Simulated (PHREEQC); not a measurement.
NaOH is added in steps, without added water, to 1 kg of water holding 0.0048 mol HCl, 0.0053 mol NaI and 0.00016 mol Li2CO3, at 25 °C. Oxygen alone is held at its pressure in air (log pO2 = -0.68). No CO2 enters from the air. Solids allowed: Halite, Nahcolite, Natron. Others were left out.

Base run: PHREEQC, ion-association model, wateq4f.dat. Each further column changes one thing. The table gives HCO3- (mol/kgw).

```json
[
 {"NaOH added (mol)": "0", "base": "1.93e-8", "Debye-Hückel limiting law": "2.01e-8", "all activity coefficients set to 1": "[?]", "metal-ligand complexes left out": "1.93e-8", "Davies equation for every ion": "1.96e-8"},
 {"NaOH added (mol)": "0.000775", "base": "2.33e-8", "Debye-Hückel limiting law": "2.43e-8", "all activity coefficients set to 1": "1.92e-8", "metal-ligand complexes left out": "2.33e-8", "Davies equation for every ion": "2.37e-8"},
 {"NaOH added (mol)": "0.001356", "base": "2.76e-8", "Debye-Hückel limiting law": "2.88e-8", "all activity coefficients set to 1": "2.28e-8", "metal-ligand complexes left out": "2.76e-8", "Davies equation for every ion": "2.81e-8"},
 {"NaOH added (mol)": "0.002131", "base": "3.67e-8", "Debye-Hückel limiting law": "3.83e-8", "all activity coefficients set to 1": "3.03e-8", "metal-ligand complexes left out": "3.67e-8", "Davies equation for every ion": "3.73e-8"},
 {"NaOH added (mol)": "0.002713", "base": "4.88e-8", "Debye-Hückel limiting law": "5.09e-8", "all activity coefficients set to 1": "[?]", "metal-ligand complexes left out": "4.88e-8", "Davies equation for every ion": "4.96e-8"},
 {"NaOH added (mol)": "0.003488", "base": "8.69e-8", "Debye-Hückel limiting law": "9.07e-8", "all activity coefficients set to 1": "7.16e-8", "metal-ligand complexes left out": "8.69e-8", "Davies equation for every ion": "8.83e-8"},
 {"NaOH added (mol)": "0.004069", "base": "2.10e-7", "Debye-Hückel limiting law": "2.19e-7", "all activity coefficients set to 1": "1.73e-7", "metal-ligand complexes left out": "2.10e-7", "Davies equation for every ion": "2.13e-7"},
 {"NaOH added (mol)": "0.004844", "base": "8.67e-5", "Debye-Hückel limiting law": "8.56e-5", "all activity coefficients set to 1": "9.09e-5", "metal-ligand complexes left out": "9.05e-5", "Davies equation for every ion": "8.63e-5"},
 {"NaOH added (mol)": "0.005425", "base": "3.04e-5", "Debye-Hückel limiting law": "2.96e-5", "all activity coefficients set to 1": "3.40e-5", "metal-ligand complexes left out": "3.35e-5", "Davies equation for every ion": "3.01e-5"},
 {"NaOH added (mol)": "0.0062", "base": "1.55e-5", "Debye-Hückel limiting law": "[?]", "all activity coefficients set to 1": "[?]", "metal-ligand complexes left out": "1.74e-5", "Davies equation for every ion": "1.53e-5"}
]
```

Problem. What belongs in the gaps?

Solution. 
- 0, all activity coefficients set to 1: 1.59e-8
- 0.002713, all activity coefficients set to 1: 4.02e-8
- 0.0062, Debye-Hückel limiting law: 1.50e-5
- 0.0062, all activity coefficients set to 1: 1.76e-5
